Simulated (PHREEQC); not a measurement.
Solution (25 °C): 3 mmol/kgw KHCO3, 59 mmol/kgw Na2HPO4 and 0.37 mmol/kgw KCl. Closed to the air; pH follows from the charge balance.

The numbers come from PHREEQC with the ion-association model, wateq4f.dat.

Precipitation was switched off in this run.

Order these P species by the share of P that they hold, largest first: KHPO4-, PO4-3, HPO4-2, H2PO4-, NaHPO4-.

HPO4-2 (92 %), NaHPO4- (6.4 %), H2PO4- (0.78 %), KHPO4- (0.18 %), PO4-3 (0.14 %)

The pH is 8.90 and the ionic strength 0.172 mol/kgw. Complexes and solids missing from the database can't appear. H3PO4, which wateq4f.dat lacks, is added to it with the constant of phreeqc.dat.
